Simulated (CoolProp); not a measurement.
A single-stage vapour-compression cycle with the fluid: evaporating at 216.15 K (dew point), condensing at 268.15 K (bubble point), superheat 8 K, subcooling 5 K, compressor efficiency 0.6, no pressure losses. The same conditions are run with several fluids, on thermodynamics alone (safety and materials aside).

Values from CoolProp's reference Helmholtz-energy equation of state of each fluid (hydrogen chloride: Thol 2018; C2F6 (R116): Lemmon 2006; R410A: Lemmon 2003; R13: Platzer 1990; CH2F2 (R32): Tillner-Roth 1997; R1234ze(E): Thol 2016). The equations of Platzer and Polt are older, rougher fits. Blends and air are pseudo-pure fits.

```tsv
fluid	cooling COP	pressure ratio	discharge temperature (K)	refrigerating effect (kJ/kg)	volumetric capacity (kJ/m³)
hydrogen chloride	1.87	5.72	449.3	334	2770
C2F6 (R116)	1.67	5.81	290.1	60.8	1360
R410A	2.03	9.02	362.5	218	659
R13	1.85	5.46	319.3	93.0	1800
CH2F2 (R32)	1.99	9.02	412.3	318	699
R1234ze(E)	2.09	13.2	320.4	163	136
```
